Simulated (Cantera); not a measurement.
Cantera with NASA thermochemical tables; ideal gases at 1 bar, condensed phases pure. Values are per mole of reaction as written; species without (g) are pure solids or liquids, kept so even where they would boil at 1 bar.

Q: Between 400 and 750 K, where is each reaction favourable under standard conditions?
- H₂O(g) + Hg → 2 H(g) + HgO

A: 
- H₂O(g) + Hg → 2 H(g) + HgO: ΔG° is 573 kJ at 400 K and 554 kJ at 750 K; it stays positive (K < 1). ΔH° is 601 kJ and ΔS° 62 J/K at 750 K.
